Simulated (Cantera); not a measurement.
Mixture: C2H4 : O2 : N2 = 1 : 3.41 : 12.8 (molar parts), equivalence ratio 0.88, at 750 Torr, adiabatic and at constant pressure. Ignition delay is the time to a rise of 400 K.

Computed with Cantera and GRI-Mech 3.0 (53 species, 325 reactions). GRI-Mech 3.0 was tuned for natural gas; its chemistry of ethylene as a main component is partial and can be far from experiment.

Q: Predict: delay at 1050 K; delay at 1200 K; delay at 1350 K; delay at 1500 K; apparent activation energy between 1425 and 1575 K.

A: 
```json
{
 "delay at 1050 K": "35.6 ms",
 "delay at 1200 K": "0.401 ms",
 "delay at 1350 K": "73.7 µs",
 "delay at 1500 K": "33.7 µs",
 "apparent activation energy between 1425 and 1575 K": "79 kJ/mol"
}
```
